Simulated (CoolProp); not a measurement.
The fluid at 207.89 K and 0.816 MPa (liquid) is heated at constant pressure to 339.7 K. The same conditions are run with several fluids, on thermodynamics alone (safety and materials aside).

Computed with CoolProp (reference Helmholtz-energy equation of state of each fluid (R1336mzz(Z): McLinden 2020; propane: Lemmon 2009; isopentane: Lemmon 2006; carbonyl sulfide: Lemmon 2006; isohexane: Lemmon 2006)).

```tsv
fluid	heat (kJ/kg)	final phase	final density (kg/m³)
R1336mzz(Z)	154	liquid	1250
propane	637	gas	14.0
isopentane	285	liquid	571
carbonyl sulfide	399	gas	18.5
isohexane	281	liquid	610
```
